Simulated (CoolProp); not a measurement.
The fluid at 441.76 K and 0.508 MPa flows at 6.8 m/s in a round tube of 10 mm bore and 0.25 µm roughness, fully developed (64/Re and Nu = 3.66 if laminar; Colebrook and Gnielinski if turbulent). The same conditions are run with several fluids, on thermodynamics alone (safety and materials aside).

Computed with CoolProp (reference Helmholtz-energy equation of state of each fluid (n-hexane: Thol 2019; R13: Platzer 1990; isobutane: Bücker 2006; ethanol: Schroeder 2014; CHF3 (R23): Penoncello 2003)). The equations of Platzer and Polt are older, rougher fits.

```
fluid       Reynolds number  Darcy friction factor  pressure drop (Pa/m)  heat-transfer coefficient (W/(m² K))  mass flow (kg/h)
----------  ---------------  ---------------------  --------------------  ------------------------------------  ----------------
n-hexane              95200                 0.0183                   562                            (withheld)        (withheld)
R13              (withheld)                 0.0211                   713                                   232              28.1
isobutane             51900                 0.0208                   402                                   388              16.1
ethanol               35000                 0.0227                   354                                   284              12.9
CHF3 (R23)            31200                 0.0233                   527                                   182              18.8
```

Task: Some entries are withheld; supply them.

Result: 
- n-hexane, heat-transfer coefficient (W/(m² K)): 535
- n-hexane, mass flow (kg/h): 25.5
- R13, Reynolds number: 48700

Transport values come from each fluid's own correlations; those of R13 are estimates that may be off by 10 % or more.
